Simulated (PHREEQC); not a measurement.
Part of a PHREEQC output (ion-association model, phreeqc.dat) (species under 1e-09 mol/kgw left out):

```
Initial solution 1.

-----------------------------Solution composition------------------------------

	Elements           Molality       Moles

	C(4)              3.874e-03   3.874e-03  Equilibrium with CO2(g)
	Cl                2.100e-02   2.100e-02
	F                 5.800e-02   5.800e-02
	N(-3)             4.600e-02   4.600e-02
	Si                4.400e-05   4.400e-05

----------------------------Description of solution----------------------------

                                       pH  =   2.956      Charge balance
                                       pe  =   4.000
    Specific Conductance (µS/cm,  20°C)  = 5258
                        Density (g/cm³)  =   0.99936
                               Volume (L)  =   1.00352
                        Activity of water  =   0.998
                 Ionic strength (mol/kgw)  =   4.733e-02
                       Mass of water (kg)  =   1.000e+00
                 Total alkalinity (eq/kg)  =  -3.300e-02
                       Total CO2 (mol/kg)  =   3.874e-03
                       Temperature (°C)  =  20.00
                  Electrical balance (eq)  =   1.161e-17
 Percent error, 100*(Cat-|An|)/(Cat+|An|)  =   0.00
                               Iterations  =  11
                                  Total H  = 1.112293e+02
                                  Total O  = 5.551397e+01

----------------------------Distribution of species----------------------------

                                               Log       Log       Log    mole V
   Species          Molality    Activity  Molality  Activity     Gamma  cm³/mol

   H+              1.290e-03   1.106e-03    -2.889    -2.956    -0.067      0.00
   H2O             5.551e+01   9.978e-01     1.744    -0.001     0.000     18.05
C(4)          3.874e-03
   CO2             3.872e-03   3.914e-03    -2.412    -2.407     0.005     34.19
   HCO3-           1.760e-06   1.466e-06    -5.754    -5.834    -0.079     24.56
   (CO2)2          2.347e-07   2.373e-07    -6.629    -6.625     0.005     68.37
Cl            2.100e-02
   Cl-             2.100e-02   1.720e-02    -1.678    -1.764    -0.087     18.07
F             5.800e-02
   HF              2.901e-02   2.933e-02    -1.537    -1.533     0.005     12.26
   F-              2.367e-02   1.933e-02    -1.626    -1.714    -0.088     -1.22
   HF2-            2.526e-03   2.086e-03    -2.598    -2.681    -0.083     21.98
   SiF6-2          4.400e-05   2.084e-05    -4.357    -4.681    -0.324     42.90
N(-3)         4.600e-02
   NH4+            4.600e-02   3.710e-02    -1.337    -1.431    -0.093     17.93
   NH3             1.320e-08   1.335e-08    -7.879    -7.875     0.005     24.19
Si            4.400e-05
   SiF6-2          4.400e-05   2.084e-05    -4.357    -4.681    -0.324     42.90

------------------------------Saturation indices-------------------------------

  Phase               SI** log IAP   log K(293 K,   1 atm)

  Chalcedony       -9.35    -12.96   -3.61  SiO2
  CO2(g)           -1.00     -2.41   -1.41  CO2	 Pressure   0.1 atm, phi 0.999
  H2(g)           -13.95    -17.04   -3.09  H2
  H2O(g)           -1.63     -0.00    1.63  H2O
  NH3(g)           -9.78     -7.87    1.90  NH3
  O2(g)           -57.09    -59.94   -2.85  O2
  Quartz           -8.90    -12.96   -4.06  SiO2
  SiO2(a)         -10.20    -12.96   -2.75  SiO2

**For a gas, SI = log10(fugacity). Fugacity = pressure * phi / 1 atm.
  For ideal gases, phi = 1.
```

**Question.** What share of the F does its main species hold, and what mean charge does dissolved F carry?

**Answer.** HF holds 50 % of the F; over all its species the charge per F is -0.45.

Precipitation was switched off in this run. Species that the database lacks are ignored. SiF6-2 is the database's only silicon fluoride. Rows of some solids may be left out of the saturation table. The pe isn't typed and stays at its default of 4, so the indices of metals, sulfur and redox gases mean little. The printed conductance leaves out ions that have no diffusion coefficient in the database.
